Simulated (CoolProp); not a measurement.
The fluid at 293.15 K and 3.67 MPa flows at 1.8 m/s in a round tube of 1 mm bore and 45 µm roughness, fully developed (64/Re and Nu = 3.66 if laminar; Colebrook and Gnielinski if turbulent). The same conditions are run with several fluids, on thermodynamics alone (safety and materials aside).

Values from CoolProp's reference Helmholtz-energy equation of state of each fluid (c-C4F8 (RC318): Platzer 1990; R1234yf: Lemmon 2022; n-dodecane: Lemmon 2004; ammonia: Gao 2020). The equations of Platzer and Polt are older, rougher fits.

**Question.** Rank c-C4F8 (RC318), R1234yf, n-dodecane, ammonia by Reynolds number, highest first.

**Answer.** R1234yf (12200), ammonia (7830), c-C4F8 (RC318) (6540), n-dodecane (869)

```tsv
fluid	Darcy friction factor	pressure drop (Pa/m)	heat-transfer coefficient (W/(m² K))	mass flow (kg/h)
c-C4F8 (RC318)	0.0718	179000	5610	7.83
R1234yf	0.0701	128000	8930	5.75
n-dodecane	0.0736	89700	504	3.83
ammonia	0.0712	70700	32600	3.12
```

Transport values come from each fluid's own correlations; those of c-C4F8 (RC318), R1234yf are estimates that may be off by 10 % or more.
